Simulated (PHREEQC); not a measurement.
Metal-bearing waste water: speciation

Solution (20 °C): 0.14 mol/kgw FeCl3, 0.0093 mol/kgw H3AsO4 and 0.0015 mol/kgw HCl. Closed to the air; pH follows from the charge balance.

The numbers come from PHREEQC with the ion-association model, wateq4f.dat.

Give the saturation index SI = log(IAP/K) of Fe(OH)3(a) (Fe(OH)3), Hematite (Fe2O3), Scorodite (FeAsO4:2H2O), Goethite (FeOOH), before anything precipitates. Which could form?

Fe(OH)3(a) -1.93; Hematite +9.56; Scorodite -0.11; Goethite +3.78. Supersaturated: Hematite, Goethite. (pH 1.83.)

The database's scorodite may be far more soluble than the real mineral, and it has no iron arsenate complexes; the constant wasn't checked at its source.
